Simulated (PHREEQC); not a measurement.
Make-up at 25 °C: 0.042 mol Sr(NO3)2 and 0.18 mol ZnSO4 per kg of water. Closed to the air; pH follows from the charge balance.

The numbers come from PHREEQC with the ion-association model, phreeqc.dat.

No solid was allowed to form.

**Question.** Order these Zn species by the share of Zn that they hold, largest first: Zn+2, Zn(SO4)2-2, ZnSO4.

**Answer.** Zn+2 (55 %), ZnSO4 (32 %), Zn(SO4)2-2 (13 %)

The pH is 5.48 and the ionic strength 0.457 mol/kgw. Examples of supersaturated solids here: Celestite. Others may be too. Species that the database lacks are ignored.
